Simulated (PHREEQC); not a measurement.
PHREEQC input (ion-association model, wateq4f.dat):

```
SOLUTION 1
  temp 20
  units mol/kgw
  pH 7 charge
  F 0.00947
  Na 0.00017
  Cl 0.0052
END
```

Output (species under 1e-12 mol/kgw left out):

```
Initial solution 1.

-----------------------------Solution composition------------------------------

	Elements           Molality       Moles

	Cl                5.200e-03   5.200e-03
	F                 9.470e-03   9.470e-03
	Na                1.700e-04   1.700e-04

----------------------------Description of solution----------------------------

                                       pH  =   2.243      Charge balance
                                       pe  =   4.000
                        Activity of water  =   1.000
                 Ionic strength (mol/kgw)  =   6.332e-03
                       Mass of water (kg)  =   1.000e+00
                 Total alkalinity (eq/kg)  =  -1.450e-02
                       Temperature (°C)  =  20.00
                  Electrical balance (eq)  =   9.007e-13
 Percent error, 100*(Cat-|An|)/(Cat+|An|)  =   0.00
                               Iterations  =   7
                                  Total H  = 1.110269e+02
                                  Total O  = 5.550622e+01

----------------------------Distribution of species----------------------------

                                               Log       Log       Log    mole V
   Species          Molality    Activity  Molality  Activity     Gamma  cm³/mol

   H+              6.162e-03   5.717e-03    -2.210    -2.243    -0.033      0.00
   OH-             1.292e-12   1.187e-12   -11.889   -11.925    -0.037     (0)
   H2O             5.551e+01   9.996e-01     1.744    -0.000     0.000     18.05
Cl            5.200e-03
   Cl-             5.200e-03   4.778e-03    -2.284    -2.321    -0.037     (0)
F             9.470e-03
   HF              7.915e-03   7.926e-03    -2.102    -2.101     0.001     (0)
   F-              1.100e-03   1.011e-03    -2.959    -2.995    -0.037     (0)
   H2F2            1.954e-04   1.957e-04    -3.709    -3.709     0.001     (0)
   HF2-            3.209e-05   2.947e-05    -4.494    -4.531    -0.037     (0)
   NaF             9.082e-08   9.096e-08    -7.042    -7.041     0.001     (0)
Na            1.700e-04
   Na+             1.699e-04   1.564e-04    -3.770    -3.806    -0.036     (0)
   NaF             9.082e-08   9.096e-08    -7.042    -7.041     0.001     (0)

------------------------------Saturation indices-------------------------------

  Phase               SI** log IAP   log K(293 K,   1 atm)

  H2(g)           -12.49    -15.61   -3.13  H2
  H2O(g)           -1.64     -0.00    1.64  H2O
  Halite           -7.70     -6.13    1.57  NaCl
  O2(g)           -59.94    -62.79   -2.85  O2

**For a gas, SI = log10(fugacity). Fugacity = pressure * phi / 1 atm.
  For ideal gases, phi = 1.
```

No solid was allowed to form. Species that the database lacks are ignored. Rows of some solids may be left out of the saturation table. The pe isn't typed and stays at its default of 4, so the indices of metals, sulfur and redox gases mean little.
